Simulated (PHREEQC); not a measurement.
Part of a PHREEQC output (ion-association model, phreeqc.dat) (species under 1e-09 mol/kgw left out):

```
Initial solution 1.

-----------------------------Solution composition------------------------------

	Elements           Molality       Moles

	Ca                2.200e-04   2.200e-04
	Cl                4.400e-04   4.400e-04
	F                 6.900e-03   6.900e-03
	Na                6.690e-02   6.690e-02
	S(6)              3.000e-02   3.000e-02

----------------------------Description of solution----------------------------

                                       pH  =   7.447      Charge balance
                                       pe  =   4.000
    Specific Conductance (µS/cm,  25°C)  = 6093
                        Density (g/cm³)  =   1.00121
                               Volume (L)  =   1.00336
                        Activity of water  =   0.998
                 Ionic strength (mol/kgw)  =   9.054e-02
                       Mass of water (kg)  =   1.000e+00
                 Total alkalinity (eq/kg)  =  -2.116e-18
                       Temperature (°C)  =  25.00
                  Electrical balance (eq)  =  -6.939e-18
 Percent error, 100*(Cat-|An|)/(Cat+|An|)  =  -0.00
                               Iterations  =   5
                                  Total H  = 1.110124e+02
                                  Total O  = 5.562622e+01

----------------------------Distribution of species----------------------------

                                               Log       Log       Log    mole V
   Species          Molality    Activity  Molality  Activity     Gamma  cm³/mol

   OH-             3.677e-07   2.828e-07    -6.434    -6.549    -0.114     -3.76
   H+              4.308e-08   3.573e-08    -7.366    -7.447    -0.081      0.00
   H2O             5.551e+01   9.983e-01     1.744    -0.001     0.000     18.07
Ca            2.200e-04
   Ca+2            1.280e-04   5.145e-05    -3.893    -4.289    -0.396    -17.46
   CaSO4           9.198e-05   9.391e-05    -4.036    -4.027     0.009      7.50
Cl            4.400e-04
   Cl-             4.400e-04   3.404e-04    -3.357    -3.468    -0.111     18.32
F             6.900e-03
   F-              6.753e-03   5.193e-03    -2.171    -2.285    -0.114     -1.06
   NaF             1.470e-04   1.501e-04    -3.833    -3.824     0.009      7.26
   HF              2.725e-07   2.783e-07    -6.565    -6.556     0.009     12.50
   HF2-            7.048e-09   5.545e-09    -8.152    -8.256    -0.104     22.31
Na            6.690e-02
   Na+             6.350e-02   5.022e-02    -1.197    -1.299    -0.102     -1.11
   NaSO4-          3.253e-03   2.583e-03    -2.488    -2.588    -0.100     16.17
   NaF             1.470e-04   1.501e-04    -3.833    -3.824     0.009      7.26
S(6)          3.000e-02
   SO4-2           2.666e-02   1.026e-02    -1.574    -1.989    -0.414     15.53
   NaSO4-          3.253e-03   2.583e-03    -2.488    -2.588    -0.100     16.17
   CaSO4           9.198e-05   9.391e-05    -4.036    -4.027     0.009      7.50
   HSO4-           4.532e-08   3.566e-08    -7.344    -7.448    -0.104     40.52

------------------------------Saturation indices-------------------------------

  Phase               SI** log IAP   log K(298 K,   1 atm)

  Fluorite          1.74     -8.86  -10.60  CaF2
  Gypsum           -1.70     -6.28   -4.58  CaSO4:2H2O
  H2(g)           -22.94    -26.04   -3.10  H2
  H2O(g)           -1.50     -0.00    1.50  H2O
  Halite           -6.34     -4.77    1.57  NaCl
  O2(g)           -37.40    -40.29   -2.89  O2

**For a gas, SI = log10(fugacity). Fugacity = pressure * phi / 1 atm.
  For ideal gases, phi = 1.
```

**Question.** What share of the Na does its main species hold, and what mean charge does dissolved Na carry?

**Answer.** Na+ holds 95 % of the Na; over all its species the charge per Na is 0.90.

No solid was allowed to form. The solution is supersaturated, for example in Fluorite, so a real one may precipitate; this is no full list. Rows of some solids may be left out of the saturation table. The pe isn't typed and stays at its default of 4, so the indices of metals, sulfur and redox gases mean little.
